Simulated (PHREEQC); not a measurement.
PHREEQC input (ion-association model, phreeqc.dat):

```
SOLUTION_MASTER_SPECIES
  Tma  Tma+  0  Tma  74.145  # tetramethylammonium, taken as a free cation
SOLUTION_SPECIES
  Tma+ = Tma+
    -log_k 0
    -gamma 4.0 0
SOLUTION 1
  temp 25
  units mol/kgw
  pH 7 charge
  Tma 0.0018
  C(4) 0.017
  K 0.034
END
```

Output (species under 1e-12 mol/kgw left out):

```
Initial solution 1.

-----------------------------Solution composition------------------------------

	Elements           Molality       Moles

	C(4)              1.700e-02   1.700e-02
	K                 3.400e-02   3.400e-02
	Tma               1.800e-03   1.800e-03

----------------------------Description of solution----------------------------

                                       pH  =  11.334      Charge balance
                                       pe  =   4.000
    Specific Conductance (µS/cm,  25°C)  = 4415
                        Density (g/cm³)  =   0.99932
                               Volume (L)  =   1.00322
                        Activity of water  =   0.999
                 Ionic strength (mol/kgw)  =   5.190e-02
                       Mass of water (kg)  =   1.000e+00
                 Total alkalinity (eq/kg)  =   3.580e-02
                       Total CO2 (mol/kg)  =   1.700e-02
                       Temperature (°C)  =  25.00
                  Electrical balance (eq)  =  -2.803e-11
 Percent error, 100*(Cat-|An|)/(Cat+|An|)  =  -0.00
                               Iterations  =   8
                                  Total H  = 1.110160e+02
                                  Total O  = 5.555991e+01

----------------------------Distribution of species----------------------------

                                               Log       Log       Log    mole V
   Species          Molality    Activity  Molality  Activity     Gamma  cm³/mol

   OH-             2.698e-03   2.183e-03    -2.569    -2.661    -0.092     -3.87
   H+              5.436e-12   4.633e-12   -11.265   -11.334    -0.069      0.00
   H2O             5.551e+01   9.991e-01     1.744    -0.000     0.000     18.07
C(4)          1.700e-02
   CO3-2           1.610e-02   7.514e-03    -1.793    -2.124    -0.331     -4.51
   HCO3-           8.981e-04   7.423e-04    -3.047    -3.129    -0.083     24.99
   CO2             7.647e-09   7.739e-09    -8.116    -8.111     0.005     34.43
K             3.400e-02
   K+              3.400e-02   2.755e-02    -1.469    -1.560    -0.091      9.17
Tma           1.800e-03
   Tma+            1.800e-03   1.465e-03    -2.745    -2.834    -0.089     (0)

------------------------------Saturation indices-------------------------------

  Phase               SI** log IAP   log K(298 K,   1 atm)

  CO2(g)           -6.64     -8.11   -1.47  CO2
  H2(g)           -30.72    -33.82   -3.10  H2
  H2O(g)           -1.50     -0.00    1.50  H2O
  O2(g)           -21.85    -24.74   -2.89  O2

**For a gas, SI = log10(fugacity). Fugacity = pressure * phi / 1 atm.
  For ideal gases, phi = 1.
```

No solid was allowed to form. (CH3)4N+ isn't in the database: it is added as a free cation with an ion size of 4 Å. Rows of some solids may be left out of the saturation table. The pe isn't typed and stays at its default of 4, so the indices of metals, sulfur and redox gases mean little. The printed conductance leaves out ions that have no diffusion coefficient in the database.
